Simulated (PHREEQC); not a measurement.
0.036 g of hydrous ferric oxide (600 m²/g; 0.2 weak and 0.005 strong sites per Fe, Dzombak-Morel constants, diffuse double layer) in 1 kg of water with 0.05 mol/kgw of an inert sodium salt and 2.9e-05 mol CdCl2, at 25 °C; the pH is set by adding NaOH or the inert anion's acid. Oxygen is held at 0.21 atm. No CO2 enters from the air. Precipitation was switched off in this run.

Computed with PHREEQC (ion-association model, wateq4f.dat).

| pH | Cd sorbed (%) | surface charge σ (C/m²) | surface potential ψ (mV) |
|---|---|---|---|
| 4 | 0.0 | 0.294 | 160 |
| 5 | 0.1 | 0.181 | 135 |
| 6 | 2.5 | 0.090 | 100 |
| 7 | 9.9 | 0.037 | 58 |
| 8 | 52.9 | 0.014 | 26 |
| 9 | 94.4 | -0.001 | -3 |
| 10 | 99.8 | -0.027 | -47 |
| 11 | 99.8 | -0.066 | -85 |
| 12 | 97.3 | -0.107 | -103 |

Along this series the solution becomes supersaturated in solids that the run did not let form, among them Cd(OH)2. Complexes and solids missing from the database can't appear.
